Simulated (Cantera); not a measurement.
Standard-state values (1 bar) from the NASA 1993 polynomials, evaluated with Cantera. Values are per mole of reaction as written; species without (g) are pure solids or liquids, kept so even where they would boil at 1 bar.

Between 1000 and 2200 K, where is each reaction favourable under standard conditions?
- B2O3 → 2 B + O3(g)


- B2O3 → 2 B + O3(g): ΔG° is 1229 kJ at 1000 K and 1058 kJ at 2200 K; it stays positive (K < 1). ΔH° is 1365 kJ and ΔS° 140 J/K at 2200 K.
